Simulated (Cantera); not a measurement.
Adiabatic ignition

An adiabatic, constant-volume homogeneous reactor starts with 8.93 % C₂H₄, 19.1 % O₂, 72.0 % N₂, at 1375 K and 3.16 atm.

Cantera simulation using GRI-Mech 3.0 (53 species, 325 reactions); the numbers are that mechanism's predictions, not measurements. GRI-Mech 3.0 was tuned for natural gas; its chemistry of ethylene as a main component is partial and can be far from experiment. Above 3000 K some thermodynamic fits are extrapolated.

```json
[
 {"t (s)": "7.00e-6", "T (K)": "1375", "P (bar)": "3.20", "x C₂H₄": "0.0893", "x O₂": "0.191", "x CO": "7.57e-8", "x H₂O": "2.96e-8", "x H": "7.82e-9", "x HCO": "6.22e-10"},
 {"t (s)": "1.39e-5", "T (K)": "1375", "P (bar)": "3.20", "x C₂H₄": "0.0893", "x O₂": "0.191", "x CO": "3.37e-6", "x H₂O": "1.34e-6", "x H": "3.28e-7", "x HCO": "2.61e-8"},
 {"t (s)": "2.75e-5", "T (K)": "2963", "P (bar)": "7.76", "x C₂H₄": "<1e-12", "x O₂": "0.00972", "x CO": "0.124", "x H₂O": "0.0966", "x H": "0.0264", "x HCO": "1.39e-6"},
 {"t (s)": "5.45e-5", "T (K)": "3162", "P (bar)": "8.17", "x C₂H₄": "<1e-12", "x O₂": "0.00515", "x CO": "0.119", "x H₂O": "0.105", "x H": "0.0175", "x HCO": "1.11e-6"},
 {"t (s)": "0.000108", "T (K)": "3153", "P (bar)": "8.14", "x C₂H₄": "<1e-12", "x O₂": "0.00467", "x CO": "0.120", "x H₂O": "0.104", "x H": "0.0173", "x HCO": "1.11e-6"},
 {"t (s)": "0.000214", "T (K)": "3150", "P (bar)": "8.14", "x C₂H₄": "<1e-12", "x O₂": "0.00457", "x CO": "0.120", "x H₂O": "0.104", "x H": "0.0172", "x HCO": "1.11e-6"},
 {"t (s)": "0.000424", "T (K)": "3150", "P (bar)": "8.14", "x C₂H₄": "<1e-12", "x O₂": "0.00456", "x CO": "0.120", "x H₂O": "0.104", "x H": "0.0172", "x HCO": "1.11e-6"},
 {"t (s)": "0.000840", "T (K)": "3150", "P (bar)": "8.14", "x C₂H₄": "<1e-12", "x O₂": "0.00456", "x CO": "0.120", "x H₂O": "0.104", "x H": "0.0172", "x HCO": "1.11e-6"},
 {"t (s)": "0.00167", "T (K)": "3150", "P (bar)": "8.14", "x C₂H₄": "<1e-12", "x O₂": "0.00456", "x CO": "0.120", "x H₂O": "0.104", "x H": "0.0172", "x HCO": "1.11e-6"},
 {"t (s)": "0.00330", "T (K)": "3150", "P (bar)": "8.14", "x C₂H₄": "<1e-12", "x O₂": "0.00456", "x CO": "0.120", "x H₂O": "0.104", "x H": "0.0172", "x HCO": "1.11e-6"},
 {"t (s)": "0.00654", "T (K)": "3150", "P (bar)": "8.14", "x C₂H₄": "<1e-12", "x O₂": "0.00456", "x CO": "0.120", "x H₂O": "0.104", "x H": "0.0172", "x HCO": "1.11e-6"},
 {"t (s)": "0.0130", "T (K)": "3150", "P (bar)": "8.14", "x C₂H₄": "<1e-12", "x O₂": "0.00456", "x CO": "0.120", "x H₂O": "0.104", "x H": "0.0172", "x HCO": "1.11e-6"},
 {"t (s)": "0.0257", "T (K)": "3150", "P (bar)": "8.14", "x C₂H₄": "<1e-12", "x O₂": "0.00456", "x CO": "0.120", "x H₂O": "0.104", "x H": "0.0172", "x HCO": "1.11e-6"},
 {"t (s)": "0.0509", "T (K)": "3150", "P (bar)": "8.14", "x C₂H₄": "<1e-12", "x O₂": "0.00456", "x CO": "0.120", "x H₂O": "0.104", "x H": "0.0172", "x HCO": "1.11e-6"},
 {"t (s)": "0.101", "T (K)": "3150", "P (bar)": "8.14", "x C₂H₄": "<1e-12", "x O₂": "0.00456", "x CO": "0.120", "x H₂O": "0.104", "x H": "0.0172", "x HCO": "1.11e-6"},
 {"t (s)": "0.200", "T (K)": "3150", "P (bar)": "8.14", "x C₂H₄": "<1e-12", "x O₂": "0.00456", "x CO": "0.120", "x H₂O": "0.104", "x H": "0.0172", "x HCO": "1.11e-6"}
]
```
x: mole fraction; the columns are a selection and need not sum to one.

time of steepest temperature rise: 26.7 µs
temperature at 0.200 s: 3150 K
equilibrium temperature: 3150 K
x(C₂H₄) at 0.200 s: <1e-12 (gas-phase equilibrium <1e-12)
x(O₂) at 0.200 s: 0.00456 (gas-phase equilibrium 0.00456)
x(CO) at 0.200 s: 0.120 (gas-phase equilibrium 0.120)
